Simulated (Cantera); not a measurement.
Cantera run, input and output.

```python
import numpy as np
import cantera as ct

gas = ct.Solution("gri30.yaml")


def delay(T, t_max=10):
    gas.TPX = T, 500000, {'C2H4': 1, 'O2': 3.19, 'N2': 12}
    reactor = ct.IdealGasConstPressureReactor(gas, clone=False)
    net = ct.ReactorNet([reactor])
    net.rtol, net.atol = 1e-8, 1e-16
    while net.time < t_max:
        t_old, T_old = net.time, reactor.T
        net.step()
        if reactor.T > T + 400:  # ignition: a rise of 400 K
            return t_old + (T + 400 - T_old) / (reactor.T - T_old) * (net.time - t_old)
    return np.nan


taus = []
for T in [1123, 1223, 1323, 1423, 1523, 1623, 1723, 1823, 1923, 2023]:
    taus.append(delay(T))
    print(f"T0 = {T:6g} K   tau = {taus[-1]:.4e} s")
```

It prints:

```
T0 =   1123 K   tau = 6.1269e-03 s
T0 =   1223 K   tau = 4.1882e-04 s
T0 =   1323 K   tau = 4.8604e-05 s
T0 =   1423 K   tau = 1.4709e-05 s
T0 =   1523 K   tau = 7.6621e-06 s
T0 =   1623 K   tau = 4.8630e-06 s
T0 =   1723 K   tau = 3.4083e-06 s
T0 =   1823 K   tau = 2.5336e-06 s
T0 =   1923 K   tau = 1.9562e-06 s
T0 =   2023 K   tau = 1.5498e-06 s
```

Computed with Cantera and GRI-Mech 3.0 (53 species, 325 reactions). GRI-Mech 3.0 was tuned for natural gas; its chemistry of ethylene as a main component is partial and can be far from experiment.
